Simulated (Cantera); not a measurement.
## Silicon carbide growth: (CH3)2SiCl2 + HCl + H2

Charge: 1 mol (CH3)2SiCl2, 0.15 mol HCl, a varied amount of H2, held at 110 Pa.

These are equilibrium values from Cantera (NASA tables, ideal gas, pure condensed phases), not measurements of a reactor. Candidate condensed phases: C, C6H6, C7H8, C8H18, Si, SiC; 109 gas species. The feed counts by its element totals alone. The tables' values for SiCl3 are old estimates. Rates play no part.

Q: Map the stable condensed phases over T = 1000, 1100, 1200, 1300, 1400, 1500, 1600, 1700, 1800, 1900, 2000 °C and n(H2) in mol = 2.2, 3.8, 6.6, 11, 20, 34, 58, 100, 170, 300, 510, 890, 1500.

A: 
```
T in °C \ n(H2) in mol
          2.2  3.8  6.6   11   20   34   58  100  170  300  510  890 1500
   2000     A    A    A    A    A    A    A    A    A    B    B    B    B
   1900     C    C    C    C    C    A    A    A    A    A    B    B    B
   1800     C    C    C    C    C    C    C    C    A    A    A    B    B
   1700     C    C    C    C    C    C    C    C    C    C    C    A    A
   1600     C    C    C    C    C    C    C    C    C    C    C    C    C
   1500     C    C    C    C    C    C    C    C    C    C    C    C    C
   1400     C    C    C    C    C    C    C    C    C    C    C    C    C
   1300     C    C    C    C    C    C    C    C    C    C    C    C    C
   1200     C    C    C    C    C    C    C    C    C    C    C    C    C
   1100     C    C    C    C    C    C    C    C    C    C    C    C    C
   1000     C    C    C    C    C    C    C    C    C    C    C    C    C
```
A: C; B: gas only; C: C + SiC.
